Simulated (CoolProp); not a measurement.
The fluid at 293.15 K and 0.906 MPa is compressed adiabatically to 3.05 MPa with isentropic efficiency 0.6. The same conditions are run with several fluids, on thermodynamics alone (safety and materials aside).

Model: reference Helmholtz-energy equation of state of each fluid (R410A: Lemmon 2003; nitrous oxide: Lemmon 2006; hydrogen chloride: Thol 2018; R1123: Akasaka 2020), in CoolProp. Blends and air are pseudo-pure fits.

```
fluid              work (kJ/kg)  final temperature (K)  final density (kg/m³)
-----------------  ------------  ---------------------  ---------------------
R410A                       ___                  378.1                    ___
nitrous oxide               120                  427.9                   39.7
hydrogen chloride           152                  485.4                   28.6
R1123                      54.7                  368.7                    ___
```

### Question
What belongs in the gaps?

### Answer

- R410A, work (kJ/kg): 61.5
- R410A, final density (kg/m³): 85.8
- R1123, final density (kg/m³): 99.4
